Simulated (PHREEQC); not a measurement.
Part of a PHREEQC output (ion-association model, phreeqc.dat) (species under 1e-09 mol/kgw left out):

```
Initial solution 1.

-----------------------------Solution composition------------------------------

	Elements           Molality       Moles

	C(4)              1.300e-03   1.300e-03
	Cl                5.801e-01   5.801e-01
	Fe(2)             2.900e-01   2.900e-01
	Mg                6.100e-05   6.100e-05
	Na                2.600e-03   2.600e-03

----------------------------Description of solution----------------------------

                                       pH  =   7.601      Charge balance
                                       pe  =   4.000
    Specific Conductance (µS/cm,  25°C)  = 39466
                        Density (g/cm³)  =   1.02866
                               Volume (L)  =   1.00803
                        Activity of water  =   0.986
                 Ionic strength (mol/kgw)  =   8.000e-01
                       Mass of water (kg)  =   1.000e+00
                 Total alkalinity (eq/kg)  =   2.600e-03
                       Total CO2 (mol/kg)  =   1.300e-03
                       Temperature (°C)  =  25.00
                  Electrical balance (eq)  =   6.003e-11
 Percent error, 100*(Cat-|An|)/(Cat+|An|)  =   0.00
                               Iterations  =   8
                                  Total H  = 1.110145e+02
                                  Total O  = 5.551117e+01

----------------------------Distribution of species----------------------------

                                               Log       Log       Log    mole V
   Species          Molality    Activity  Molality  Activity     Gamma  cm³/mol

   OH-             6.689e-07   3.985e-07    -6.175    -6.400    -0.225     -2.42
   H+              3.340e-08   2.504e-08    -7.476    -7.601    -0.125      0.00
   H2O             5.551e+01   9.857e-01     1.744    -0.006     0.000     18.07
C(4)          1.300e-03
   FeHCO3+         8.674e-04   6.605e-04    -3.062    -3.180    -0.118     (0)
   FeCO3           2.469e-04   2.968e-04    -3.608    -3.528     0.080     (0)
   HCO3-           1.788e-04   1.191e-04    -3.748    -3.924    -0.176     27.34
   CO2             5.657e-06   6.801e-06    -5.247    -5.167     0.080     34.43
   CO3-2           1.132e-06   2.231e-07    -5.946    -6.652    -0.705     -1.64
   NaHCO3          1.045e-07   1.256e-07    -6.981    -6.901     0.080      1.80
   MgHCO3+         3.993e-08   2.464e-08    -7.399    -7.608    -0.210      5.84
   NaCO3-          1.023e-08   7.790e-09    -7.990    -8.108    -0.118      3.54
   MgCO3           3.130e-09   3.764e-09    -8.504    -8.424     0.080    -17.09
Cl            5.801e-01
   Cl-             5.460e-01   3.389e-01    -0.263    -0.470    -0.207     18.85
   FeCl+           3.407e-02   2.594e-02    -1.468    -1.586    -0.118     (0)
Fe(2)         2.900e-01
   Fe+2            2.538e-01   5.546e-02    -0.596    -1.256    -0.660    -20.61
   FeCl+           3.407e-02   2.594e-02    -1.468    -1.586    -0.118     (0)
   FeOH+           1.057e-03   6.905e-04    -2.976    -3.161    -0.185     (0)
   FeHCO3+         8.674e-04   6.605e-04    -3.062    -3.180    -0.118     (0)
   FeCO3           2.469e-04   2.968e-04    -3.608    -3.528     0.080     (0)
   Fe(OH)2         1.925e-07   2.314e-07    -6.716    -6.636     0.080     (0)
Mg            6.100e-05
   Mg+2            6.095e-05   1.768e-05    -4.215    -4.753    -0.538    -20.32
   MgHCO3+         3.993e-08   2.464e-08    -7.399    -7.608    -0.210      5.84
   MgOH+           3.626e-09   2.527e-09    -8.441    -8.597    -0.157     (0)
   MgCO3           3.130e-09   3.764e-09    -8.504    -8.424     0.080    -17.09
Na            2.600e-03
   Na+             2.600e-03   1.875e-03    -2.585    -2.727    -0.142     -0.42
   NaHCO3          1.045e-07   1.256e-07    -6.981    -6.901     0.080      1.80
   NaCO3-          1.023e-08   7.790e-09    -7.990    -8.108    -0.118      3.54

------------------------------Saturation indices-------------------------------

  Phase               SI** log IAP   log K(298 K,   1 atm)

  CO2(g)           -3.70     -5.17   -1.47  CO2
  H2(g)           -23.25    -26.35   -3.10  H2
  H2O(g)           -1.51     -0.01    1.50  H2O
  Halite           -4.77     -3.20    1.57  NaCl
  O2(g)           -36.79    -39.69   -2.89  O2
  Siderite          2.98     -7.91  -10.89  FeCO3

**For a gas, SI = log10(fugacity). Fugacity = pressure * phi / 1 atm.
  For ideal gases, phi = 1.
```

Task: What share of the Fe does its main species hold, and what mean charge does dissolved Fe carry?

Result: Fe+2 holds 88 % of the Fe; over all its species the charge per Fe is 1.87.

Precipitation was switched off in this run. The solution is supersaturated, for example in Siderite, so a real one may precipitate; this is no full list. Ionic strength above about 0.7 mol/kgw puts this run outside the model's range. Rows of some solids may be left out of the saturation table. The pe isn't typed and stays at its default of 4, so the indices of metals, sulfur and redox gases mean little. The printed conductance leaves out ions that have no diffusion coefficient in the database.
